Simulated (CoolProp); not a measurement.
The fluid at 293.15 K and 0.0473 MPa flows at 10 m/s in a round tube of 10 mm bore and 0.25 µm roughness, fully developed (64/Re and Nu = 3.66 if laminar; Colebrook and Gnielinski if turbulent). The same conditions are run with several fluids, on thermodynamics alone (safety and materials aside).

Computed with CoolProp (reference Helmholtz-energy equation of state of each fluid (R123: Younglove 1994; CF4 (R14): Platzer 1990; R1234yf: Lemmon 2022; R227EA: Lemmon 2016; R236FA: Pan 2012)). The equations of Platzer and Polt are older, rougher fits.

**Question.** Rank R123, CF4 (R14), R1234yf, R227EA, R236FA by Reynolds number, highest first.

**Answer.** R227EA (29400), R123 (28700), R236FA (27800), R1234yf (18400), CF4 (R14) (10100)

```json
[
 {"fluid": "R123", "Darcy friction factor": "0.0238", "pressure drop (Pa/m)": "361", "heat-transfer coefficient (W/(m² K))": "65.1", "mass flow (kg/h)": "8.58"},
 {"fluid": "CF4 (R14)", "Darcy friction factor": "0.0309", "pressure drop (Pa/m)": "264", "heat-transfer coefficient (W/(m² K))": "47.5", "mass flow (kg/h)": "4.84"},
 {"fluid": "R1234yf", "Darcy friction factor": "0.0265", "pressure drop (Pa/m)": "296", "heat-transfer coefficient (W/(m² K))": "69.0", "mass flow (kg/h)": "6.33"},
 {"fluid": "R227EA", "Darcy friction factor": "0.0237", "pressure drop (Pa/m)": "396", "heat-transfer coefficient (W/(m² K))": "89.2", "mass flow (kg/h)": "9.46"},
 {"fluid": "R236FA", "Darcy friction factor": "0.0240", "pressure drop (Pa/m)": "359", "heat-transfer coefficient (W/(m² K))": "82.1", "mass flow (kg/h)": "8.48"}
]
```

Transport values come from each fluid's own correlations; those of CF4 (R14), R1234yf, R227EA, R236FA are estimates that may be off by 10 % or more.
